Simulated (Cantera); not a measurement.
Adiabatic ignition

An adiabatic, constant-pressure homogeneous reactor starts with 4.10 % C2H4, 20.1 % O2, 75.8 % N2, equivalence ratio 0.61, at 1673 K and 0.520 bar.

Detailed kinetics in Cantera: GRI-Mech 3.0 (53 species, 325 reactions). GRI-Mech 3.0 was tuned for natural gas; its chemistry of ethylene as a main component is partial and can be far from experiment.

| t (s) | T (K) | x C2H4 | x O2 | x CH4 | x HCN | x H |
|---|---|---|---|---|---|---|
| 3.00e-6 | 1673 | 0.0409 | 0.201 | 2.58e-10 | <1e-12 | 5.19e-8 |
| 9.72e-6 | 1673 | 0.0409 | 0.201 | 2.10e-8 | <1e-12 | 7.82e-7 |
| 3.15e-5 | 1725 | 0.0295 | 0.188 | 0.000128 | 1.41e-8 | 0.00125 |
| 0.000102 | 2334 | <1e-12 | 0.0816 | <1e-12 | 3.30e-12 | 0.0154 |
| 0.000330 | 2457 | <1e-12 | 0.0811 | <1e-12 | 5.73e-12 | 0.0105 |
| 0.00107 | 2616 | <1e-12 | 0.0799 | <1e-12 | 2.07e-11 | 0.00533 |
| 0.00346 | 2652 | <1e-12 | 0.0770 | <1e-12 | 4.82e-11 | 0.00419 |
| 0.0112 | 2646 | <1e-12 | 0.0737 | <1e-12 | 7.22e-11 | 0.00403 |
| 0.0363 | 2644 | <1e-12 | 0.0730 | <1e-12 | 7.68e-11 | 0.00400 |
| 0.118 | 2644 | <1e-12 | 0.0730 | <1e-12 | 7.68e-11 | 0.00400 |
| 0.381 | 2644 | <1e-12 | 0.0730 | <1e-12 | 7.68e-11 | 0.00400 |
| 1.23 | 2644 | <1e-12 | 0.0730 | <1e-12 | 7.68e-11 | 0.00400 |
| 4.00 | 2644 | <1e-12 | 0.0730 | <1e-12 | 7.68e-11 | 0.00400 |
x: mole fraction; the columns are a selection and need not sum to one.

The time of steepest temperature rise comes out as 40.0 µs, the temperature at 4.00 s is 2644 K and the equilibrium temperature is 2644 K. The x(C2H4) at 4.00 s is <1e-12 (gas-phase equilibrium <1e-12). The x(O2) at 4.00 s is 0.0730 (gas-phase equilibrium 0.0730) and the x(CH4) at 4.00 s is <1e-12 (gas-phase equilibrium <1e-12).
